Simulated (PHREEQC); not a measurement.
PHREEQC input (ion-association model, wateq4f.dat):

```
SOLUTION 1
  temp 61
  units mol/kgw
  pH 7 charge
  S(6) 0.02754
  Cu(2) 0.00054
  Cl 0.000196
  Mg 9.8e-05
END
```

Output (species under 1e-12 mol/kgw left out):

```
Initial solution 1.

-----------------------------Solution composition------------------------------

	Elements           Molality       Moles

	Cl                1.960e-04   1.960e-04
	Cu(2)             5.400e-04   5.400e-04
	Mg                9.800e-05   9.800e-05
	S(6)              2.754e-02   2.754e-02

----------------------------Description of solution----------------------------

                                       pH  =   1.557      Charge balance
                                       pe  =   4.000
                        Activity of water  =   0.999
                 Ionic strength (mol/kgw)  =   3.963e-02
                       Mass of water (kg)  =   1.000e+00
                 Total alkalinity (eq/kg)  =  -5.400e-02
                       Temperature (°C)  =  61.00
                  Electrical balance (eq)  =  -5.652e-12
 Percent error, 100*(Cat-|An|)/(Cat+|An|)  =  -0.00
                               Iterations  =   9
                                  Total H  = 1.110664e+02
                                  Total O  = 5.561638e+01

----------------------------Distribution of species----------------------------

                                               Log       Log       Log    mole V
   Species          Molality    Activity  Molality  Activity     Gamma  cm³/mol

   H+              3.244e-02   2.773e-02    -1.489    -1.557    -0.068      0.00
   OH-             4.320e-12   3.525e-12   -11.364   -11.453    -0.088     (0)
   H2O             5.551e+01   9.990e-01     1.744    -0.000     0.000     18.33
Cl            1.960e-04
   Cl-             1.955e-04   1.597e-04    -3.709    -3.797    -0.088     (0)
   CuCl+           4.982e-07   4.087e-07    -6.303    -6.389    -0.086     (0)
   CuCl2           4.917e-11   4.962e-11   -10.308   -10.304     0.004     (0)
Cu(2)         5.400e-04
   Cu+2            4.038e-04   1.972e-04    -3.394    -3.705    -0.311     (0)
   CuSO4           1.357e-04   1.370e-04    -3.867    -3.863     0.004     (0)
   CuCl+           4.982e-07   4.087e-07    -6.303    -6.389    -0.086     (0)
   CuOH+           8.658e-11   7.103e-11   -10.063   -10.149    -0.086     (0)
   CuCl2           4.917e-11   4.962e-11   -10.308   -10.304     0.004     (0)
Mg            9.800e-05
   Mg+2            5.738e-05   2.805e-05    -4.241    -4.552    -0.311     (0)
   MgSO4           4.062e-05   4.099e-05    -4.391    -4.387     0.004     (0)
S(6)          2.754e-02
   HSO4-           2.156e-02   1.778e-02    -1.666    -1.750    -0.084     (0)
   SO4-2           5.806e-03   2.726e-03    -2.236    -2.565    -0.328     (0)
   CuSO4           1.357e-04   1.370e-04    -3.867    -3.863     0.004     (0)
   MgSO4           4.062e-05   4.099e-05    -4.391    -4.387     0.004     (0)

------------------------------Saturation indices-------------------------------

  Phase               SI** log IAP   log K(334 K,   1 atm)

  Antlerite       -15.74     -7.45    8.29  Cu3(OH)4SO4
  Atacamite       -12.40     -6.54    5.86  Cu2(OH)3Cl
  Brochantite     -23.39     -8.05   15.34  Cu4(OH)6SO4
  Brucite         -16.14     -1.44   14.70  Mg(OH)2
  Chalcanthite     -3.75     -6.27   -2.53  CuSO4:5H2O
  Cu(OH)2          -8.03     -0.59    7.44  Cu(OH)2
  CuOCuSO4        -15.58     -6.86    8.72  CuO:CuSO4
  CuSO4            -7.85     -6.27    1.58  CuSO4
  Epsomite         -5.20     -7.12   -1.92  MgSO4:7H2O
  H2(g)           -11.11    -14.40   -3.29  H2
  H2O(g)           -0.68     -0.00    0.68  H2O
  Langite         -21.71     -8.05   13.66  Cu4(OH)6SO4:H2O
  Melanothallite  -14.06    -11.30    2.76  CuCl2
  O2(g)           -50.14    -53.21   -3.07  O2
  Tenorite         -7.01     -0.59    6.42  CuO

**For a gas, SI = log10(fugacity). Fugacity = pressure * phi / 1 atm.
  For ideal gases, phi = 1.
```

No solid was allowed to form. Constants without temperature data keep their 25 °C values here. Rows of some solids may be left out of the saturation table. The pe isn't typed and stays at its default of 4, so the indices of metals, sulfur and redox gases mean little. Solids whose constants lack an enthalpy keep their 25 °C log K in the table.
